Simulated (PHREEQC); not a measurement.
PHREEQC input (ion-association model, phreeqc.dat):

```
SOLUTION 1
  temp 25
  units mol/kgw
  pH 7 charge
  N(5) 0.414
  Cu(2) 0.207
  B 3.8e-05
  F 0.000152
  Cl 5.2e-05
  K 5.2e-05
END
```

Output (species under 1e-10 mol/kgw left out):

```
Initial solution 1.

-----------------------------Solution composition------------------------------

	Elements           Molality       Moles

	B                 3.800e-05   3.800e-05
	Cl                5.200e-05   5.200e-05
	Cu(2)             2.070e-01   2.070e-01
	F                 1.520e-04   1.520e-04
	K                 5.200e-05   5.200e-05
	N(5)              4.140e-01   4.140e-01

----------------------------Description of solution----------------------------

                                       pH  =   3.858      Charge balance
                                       pe  =   4.000
    Specific Conductance (µS/cm,  25°C)  = 31170
                        Density (g/cm³)  =   1.02829
                               Volume (L)  =   1.01025
                        Activity of water  =   0.989
                 Ionic strength (mol/kgw)  =   6.210e-01
                       Mass of water (kg)  =   1.000e+00
                 Total alkalinity (eq/kg)  =  -1.520e-04
                       Temperature (°C)  =  25.00
                  Electrical balance (eq)  =   7.098e-12
 Percent error, 100*(Cat-|An|)/(Cat+|An|)  =   0.00
                               Iterations  =   8
                                  Total H  = 1.110128e+02
                                  Total O  = 5.674837e+01

----------------------------Distribution of species----------------------------

                                               Log       Log       Log    mole V
   Species          Molality    Activity  Molality  Activity     Gamma  cm³/mol

   H+              1.831e-04   1.387e-04    -3.737    -3.858    -0.121      0.00
   OH-             1.174e-10   7.223e-11    -9.930   -10.141    -0.211     -2.72
   H2O             5.551e+01   9.894e-01     1.744    -0.005     0.000     18.07
B             3.800e-05
   H3BO3           3.800e-05   4.384e-05    -4.420    -4.358     0.062     39.23
   BF(OH)3-        1.194e-09   8.854e-10    -8.923    -9.053    -0.130     (0)
   BF2(OH)2-       9.093e-10   6.745e-10    -9.041    -9.171    -0.130     (0)
   H2BO3-          2.453e-10   1.819e-10    -9.610    -9.740    -0.130     (0)
Cl            5.200e-05
   Cl-             4.598e-05   2.924e-05    -4.337    -4.534    -0.197     18.76
   CuCl+           6.018e-06   3.819e-06    -5.221    -5.418    -0.197      1.81
Cu(2)         2.070e-01
   Cu+2            2.069e-01   4.854e-02    -0.684    -1.314    -0.630    -25.35
   CuF+            6.041e-05   4.481e-05    -4.219    -4.349    -0.130     (0)
   Cu2(OH)2+2      1.734e-05   5.249e-06    -4.761    -5.280    -0.519     (0)
   CuCl+           6.018e-06   3.819e-06    -5.221    -5.418    -0.197      1.81
   CuOH+           5.457e-06   3.463e-06    -5.263    -5.460    -0.197     (0)
   Cu(OH)2         4.476e-08   5.164e-08    -7.349    -7.287     0.062     (0)
F             1.520e-04
   F-              8.244e-05   5.073e-05    -4.084    -4.295    -0.211     -0.60
   CuF+            6.041e-05   4.481e-05    -4.219    -4.349    -0.130     (0)
   HF              9.144e-06   1.055e-05    -5.039    -4.977     0.062     12.50
   HF2-            2.768e-09   2.053e-09    -8.558    -8.688    -0.130     22.77
   BF(OH)3-        1.194e-09   8.854e-10    -8.923    -9.053    -0.130     (0)
   BF2(OH)2-       9.093e-10   6.745e-10    -9.041    -9.171    -0.130     (0)
K             5.200e-05
   K+              5.200e-05   3.269e-05    -4.284    -4.486    -0.202      9.63
N(5)          4.140e-01
   NO3-            4.140e-01   2.459e-01    -0.383    -0.609    -0.226     30.26

------------------------------Saturation indices-------------------------------

  Phase               SI** log IAP   log K(298 K,   1 atm)

  H2(g)           -15.77    -18.87   -3.10  H2
  H2O(g)           -1.51     -0.00    1.50  H2O
  O2(g)           -51.76    -54.66   -2.89  O2
  Sylvite          -9.92     -9.02    0.90  KCl

**For a gas, SI = log10(fugacity). Fugacity = pressure * phi / 1 atm.
  For ideal gases, phi = 1.
```

Precipitation was switched off in this run. Real BF4- forms and hydrolyses slowly; the run takes it at equilibrium. Rows of some solids may be left out of the saturation table. The pe isn't typed and stays at its default of 4, so the indices of metals, sulfur and redox gases mean little.
